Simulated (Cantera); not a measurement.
What does this Cantera script print?

```python
import numpy as np
import cantera as ct

gas = ct.Solution("gri30.yaml")
gas.TPX = 1423, 40000, {'C2H4': 1.6, 'O2': 5.08, 'N2': 15.3}
reactor = ct.IdealGasConstPressureReactor(gas, energy="on", clone=False)
net = ct.ReactorNet([reactor])
net.rtol, net.atol = 1e-08, 1e-16
show = ['C2H4', 'O2', 'CH2O', 'N2O', 'H2O', 'C2H6', 'H']
times = np.geomspace(3e-06, 2, 14)

steps = ct.SolutionArray(gas, extra=["t"])
rows = []
print(f"{'t/s':>10s}{'T/K':>9s}{'P/Pa':>11s}" + "".join(f"{s:>11s}" for s in show))
for t in times:
    while net.time < t:
        t_next = net.step()
        steps.append(gas.state, t=t_next)
    rows.append([np.interp(t, steps.t, y) for y in (steps.T, steps.P, *steps(*show).X.T)])
    print(f"{t:10.3e}{rows[-1][0]:9.1f}{rows[-1][1]:11.4g}" + "".join(f"{x:11.3e}" for x in rows[-1][2:]))
rate = np.gradient(steps.T, steps.t)
print("integrator steps:", len(steps.t))
if steps.T.max() > steps.T[0] + 200:
    print(f"time of steepest temperature rise: {steps.t[rate.argmax()]:.4e} s")
gas.TPX = 1423, 40000, {'C2H4': 1.6, 'O2': 5.08, 'N2': 15.3}
gas.equilibrate("HP")
print(f"equilibrium (HP): T = {gas.T:.1f} K  " + "  ".join(f"{s} {gas[s].X[0]:.3e}" for s in show))
```

It prints:

```
       t/s      T/K       P/Pa       C2H4         O2       CH2O        N2O        H2O       C2H6          H
 3.000e-06   1423.0      4e+04  7.279e-02  2.311e-01  1.374e-10  9.791e-15  7.834e-11  3.644e-19  3.232e-10
 8.416e-06   1423.0      4e+04  7.279e-02  2.311e-01  1.200e-09  2.808e-14  1.330e-09  5.746e-17  1.495e-09
 2.361e-05   1423.0      4e+04  7.279e-02  2.311e-01  3.286e-08  1.122e-13  4.495e-08  6.867e-14  2.649e-08
 6.624e-05   1424.0      4e+04  7.233e-02  2.306e-01  7.541e-05  7.650e-11  1.061e-04  2.533e-07  5.240e-05
 1.858e-04   2526.1      4e+04  5.210e-25  4.704e-02  1.144e-10  1.033e-07  8.708e-02  7.731e-32  2.713e-02
 5.213e-04   2657.4      4e+04  1.015e-24  4.484e-02  1.326e-10  1.886e-07  9.345e-02  1.466e-31  2.027e-02
 1.462e-03   2763.6      4e+04  2.280e-24  4.159e-02  1.682e-10  3.416e-07  9.903e-02  3.940e-31  1.532e-02
 4.103e-03   2769.0      4e+04  2.655e-24  3.896e-02  1.760e-10  4.061e-07  9.998e-02  4.864e-31  1.464e-02
 1.151e-02   2767.4      4e+04  2.726e-24  3.805e-02  1.773e-10  4.321e-07  1.002e-01  5.061e-31  1.453e-02
 3.229e-02   2767.3      4e+04  2.727e-24  3.803e-02  1.773e-10  4.327e-07  1.002e-01  5.065e-31  1.452e-02
 9.058e-02   2767.3      4e+04  2.727e-24  3.803e-02  1.773e-10  4.327e-07  1.002e-01  5.065e-31  1.452e-02
 2.541e-01   2767.3      4e+04  2.727e-24  3.803e-02  1.773e-10  4.327e-07  1.002e-01  5.065e-31  1.452e-02
 7.129e-01   2767.3      4e+04  2.727e-24  3.803e-02  1.773e-10  4.327e-07  1.002e-01  5.065e-31  1.452e-02
 2.000e+00   2767.3      4e+04  2.727e-24  3.803e-02  1.773e-10  4.327e-07  1.002e-01  5.065e-31  1.452e-02
integrator steps: 1592
time of steepest temperature rise: 1.0207e-04 s
equilibrium (HP): T = 2767.3 K  C2H4 3.086e-24  O2 3.803e-02  CH2O 1.773e-10  N2O 4.327e-07  H2O 1.002e-01  C2H6 9.732e-31  H 1.452e-02
```

Computed with Cantera and GRI-Mech 3.0 (53 species, 325 reactions). GRI-Mech 3.0 was tuned for natural gas; its chemistry of ethylene as a main component is partial and can be far from experiment.
